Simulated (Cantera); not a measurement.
An adiabatic, constant-pressure homogeneous reactor starts with C2H4 : O2 : N2 = 1 : 2.73 : 10.3 (molar parts), equivalence ratio 1.1, at 1625 K and 35000 Pa. Integrator tolerance rtol = 1e-08.

Detailed kinetics in Cantera: GRI-Mech 3.0 (53 species, 325 reactions). GRI-Mech 3.0 was tuned for natural gas; its chemistry of ethylene as a main component is partial and can be far from experiment.

### Question
What does this change do: initial temperature 1625 to 1373 K?

### Answer
| quantity | before | after |
|---|---|---|
| time of steepest temperature rise | 59.2 µs | 0.161 ms |
| temperature at 0.300 s | 2784 K | 2712 K |
| equilibrium temperature | 2784 K | 2712 K |
| x(C2H4) at 0.300 s | <1e-12 (gas-phase equilibrium <1e-12) | <1e-12 (gas-phase equilibrium <1e-12) |
| x(O2) at 0.300 s | 0.0214 (gas-phase equilibrium 0.0214) | 0.0187 (gas-phase equilibrium 0.0187) |
| x(H2) at 0.300 s | 0.0213 (gas-phase equilibrium 0.0213) | 0.0187 (gas-phase equilibrium 0.0187) |
| x(CO) at 0.300 s | 0.0818 (gas-phase equilibrium 0.0818) | 0.0749 (gas-phase equilibrium 0.0749) |
| x(CH2) at 0.300 s | <1e-12 (gas-phase equilibrium <1e-12) | <1e-12 (gas-phase equilibrium <1e-12) |
| x(NO) at 0.300 s | 0.0106 (gas-phase equilibrium 0.0106) | 0.00901 (gas-phase equilibrium 0.00901) |

### Question
What does this change do: initial temperature 1625 to 1173 K?

### Answer
```csv
quantity,before,after
time of steepest temperature rise,59.2 µs,0.830 ms
temperature at 0.300 s,2784 K,2652 K
equilibrium temperature,2784 K,2652 K
x(C2H4) at 0.300 s,<1e-12 (gas-phase equilibrium <1e-12),<1e-12 (gas-phase equilibrium <1e-12)
x(O2) at 0.300 s,0.0214 (gas-phase equilibrium 0.0214),0.0162 (gas-phase equilibrium 0.0162)
x(H2) at 0.300 s,0.0213 (gas-phase equilibrium 0.0213),0.0166 (gas-phase equilibrium 0.0166)
x(CO) at 0.300 s,0.0818 (gas-phase equilibrium 0.0818),0.0688 (gas-phase equilibrium 0.0688)
x(CH2) at 0.300 s,<1e-12 (gas-phase equilibrium <1e-12),<1e-12 (gas-phase equilibrium <1e-12)
x(NO) at 0.300 s,0.0106 (gas-phase equilibrium 0.0106),0.00769 (gas-phase equilibrium 0.00769)
```
